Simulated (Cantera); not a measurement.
FeS2 + SO3 + N2 (roasting and sulfation)

Charge: 1 mol FeS2, a varied amount of SO3, 3 mol N2, held at 101000 Pa.

Method: chemical equilibrium by Gibbs-energy minimisation in Cantera with the NASA 1993 tables (ideal gas, pure condensed phases). Candidate condensed phases: Fe, FeO, FeS, FeSO4, FeS2, Fe2O3, Fe2(SO4)3, Fe3O4, S; 19 gas species. Metal and sulfide melt together well below either melting point, which pure phases cannot show. Mutual solubility and eutectic melting of coexisting phases are not modelled. The tables' stoichiometric FeO is somewhat more stable than real wüstite, so its field is too wide. FeO, FeS: taken at fixed stoichiometry. Rates play no part.

Task: Map the stable condensed phases over T = 873, 923, 973, 1023, 1073, 1123, 1173, 1223, 1273, 1323, 1373, 1423 K and n(SO3) in mol = 0.12, 0.27, 0.42, 0.57, 0.73, 0.88, 1, 1.2, 1.3, 1.5, 1.6.

Result: 
```
T in K \ n(SO3) in mol
         0.12 0.27 0.42 0.57 0.73 0.88    1  1.2  1.3  1.5  1.6
   1423     A    A    A    A    A    A    A    B    B    B    B
   1373     A    A    A    A    A    A    A    C    C    C    C
   1323     A    A    A    A    A    A    A    A    C    C    C
   1273     A    A    A    A    A    A    A    A    A    C    C
   1223     A    A    A    A    A    A    A    A    A    C    C
   1173     A    A    A    A    A    A    A    A    A    C    C
   1123     A    A    A    A    A    A    A    A    A    A    C
   1073     A    A    A    A    A    A    A    A    A    A    C
   1023     A    A    A    A    A    A    A    A    A    A    A
    973     A    A    A    A    A    A    A    A    A    A    A
    923     D    D    D    D    D    D    D    D    D    A    A
    873     D    D    D    E    E    E    E    E    E    E    E
```
A: FeS; B: FeO + FeS; C: FeS + Fe3O4; D: FeS + FeS2; E: FeS2 + Fe3O4.
